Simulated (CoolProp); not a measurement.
Vapour-liquid equilibrium of R125 (1) + CF3OCH3 (HFE-143m) (2) at 370 kPa; x and y are mole fractions of (1).

Values from CoolProp's multi-fluid Helmholtz-energy mixture model, Lemmon 2005 and Akasaka 2012; pair parameters Bell 2016.

```
x     bubble temperature, mixture model (K)  bubble temperature, Raoult's law (K)  y, mixture model  y, Raoult's law
----  -------------------------------------  ------------------------------------  ----------------  ---------------
0.05                                  282.0                                 281.7             0.101            0.118
0.15                                  278.3                                 277.6             0.279            0.312
0.25                                  274.8                                 274.0             0.430            0.465
0.35                                  271.6                                 270.7             0.556            0.587
0.45                                  268.6                                 267.8             0.661            0.686
0.55                                  265.8                                 265.1             0.748            0.767
0.65                                  263.2                                 262.7             0.821            0.835
0.75                                  260.9                                 260.5             0.883            0.892
0.85                                  258.7                                 258.4             0.935            0.940
0.95                                  256.6                                 256.5             0.980            0.982
```

The largest gap from Raoult's law is +0.9 K in bubble temperature, at x = 0.35. No azeotrope shows between x = 0.05 and 0.95.

Pair parameters are fitted to limited data, so mixtures are less certain than the pure fluids.
